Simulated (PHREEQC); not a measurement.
Part of a PHREEQC output (ion-association model, phreeqc.dat) (species under 1e-09 mol/kgw left out):

```
Initial solution 1.

-----------------------------Solution composition------------------------------

	Elements           Molality       Moles

	B                 3.400e-04   3.400e-04
	Na                1.700e-04   1.700e-04
	P                 1.300e-03   1.300e-03

----------------------------Description of solution----------------------------

                                       pH  =   3.026      Charge balance
                                       pe  =   4.000
    Specific Conductance (µS/cm,  25°C)  = 376
                        Density (g/cm³)  =   0.99714
                               Volume (L)  =   1.00302
                        Activity of water  =   1.000
                 Ionic strength (mol/kgw)  =   1.147e-03
                       Mass of water (kg)  =   1.000e+00
                 Total alkalinity (eq/kg)  =  -1.130e-03
                       Temperature (°C)  =  25.00
                  Electrical balance (eq)  =   1.618e-18
 Percent error, 100*(Cat-|An|)/(Cat+|An|)  =   0.00
                               Iterations  =   9
                                  Total H  = 1.110172e+02
                                  Total O  = 5.551244e+01

----------------------------Distribution of species----------------------------

                                               Log       Log       Log    mole V
   Species          Molality    Activity  Molality  Activity     Gamma  cm³/mol

   H+              9.769e-04   9.422e-04    -3.010    -3.026    -0.016      0.00
   H2O             5.551e+01   1.000e+00     1.744    -0.000     0.000     18.07
B             3.400e-04
   H3BO3           3.400e-04   3.401e-04    -3.469    -3.468     0.000     39.23
Na            1.700e-04
   Na+             1.700e-04   1.637e-04    -3.770    -3.786    -0.016     -1.47
P             1.300e-03
   H2PO4-          1.147e-03   1.105e-03    -2.941    -2.957    -0.016     33.21
   H3PO4           1.532e-04   1.532e-04    -3.815    -3.815     0.000     47.41
   HPO4-2          8.462e-08   7.278e-08    -7.073    -7.138    -0.065      6.72

------------------------------Saturation indices-------------------------------

  Phase               SI** log IAP   log K(298 K,   1 atm)

  H2(g)           -14.10    -17.20   -3.10  H2
  H2O(g)           -1.50     -0.00    1.50  H2O
  O2(g)           -55.08    -57.98   -2.89  O2

**For a gas, SI = log10(fugacity). Fugacity = pressure * phi / 1 atm.
  For ideal gases, phi = 1.
```

**Question.** What share of the P does its main species hold, and what mean charge does dissolved P carry?

**Answer.** H2PO4- holds 88 % of the P; over all its species the charge per P is -0.88.

Precipitation was switched off in this run. Rows of some solids may be left out of the saturation table. The pe isn't typed and stays at its default of 4, so the indices of metals, sulfur and redox gases mean little.
